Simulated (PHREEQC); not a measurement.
0.1 mol of Celestite (SrSO4) is brought to equilibrium with 1 kg of water holding 0.013 mol LiCl, with rising amounts of H2SO4, at 25 °C. O2 is buffered at 0.21 atm. CO2 from the air is kept out. Only these solids could form: Celestite.

The numbers come from PHREEQC with the ion-association model, wateq4f.dat.

| H2SO4 added (mol) | pH | dissolved Sr (mol/kgw) | Sr+2 (mol/kgw) | HSO4- (mol/kgw) | SO4-2 (mol/kgw) |
|---|---|---|---|---|---|
| 0 | 7.00 | 0.000848 | 0.000802 | 5.15e-9 | 0.000775 |
| 0.00833 | 1.94 | 0.000215 | 0.000170 | 0.00342 | 0.00494 |
| 0.0167 | 1.68 | 0.000177 | 0.000132 | ___ | 0.00766 |
| 0.025 | 1.53 | 0.000164 | 0.000119 | 0.0152 | 0.00969 |
| 0.0333 | 1.42 | 0.000157 | 0.000112 | 0.0218 | 0.0114 |
| 0.0417 | 1.34 | 0.000154 | 0.000109 | 0.0287 | 0.0128 |
| 0.05 | 1.27 | 0.000152 | 0.000107 | 0.0357 | 0.0141 |
| 0.0583 | 1.22 | 0.000150 | 0.000106 | 0.0429 | 0.0152 |
| 0.0667 | 1.17 | 0.000150 | 0.000105 | 0.0502 | 0.0162 |
| 0.075 | 1.12 | 0.000149 | 0.000105 | 0.0576 | 0.0172 |
| 0.0833 | 1.08 | 0.000149 | 0.000105 | ___ | 0.0181 |
| 0.0917 | 1.05 | 0.000149 | 0.000105 | ___ | 0.0189 |
| 0.1 | 1.01 | 0.000149 | 0.000105 | 0.0801 | 0.0197 |

Some entries are withheld; supply them.


- 0.0167, HSO4- (mol/kgw): 0.00896
- 0.0833, HSO4- (mol/kgw): 0.0650
- 0.0917, HSO4- (mol/kgw): 0.0725

Species that the database lacks are ignored.
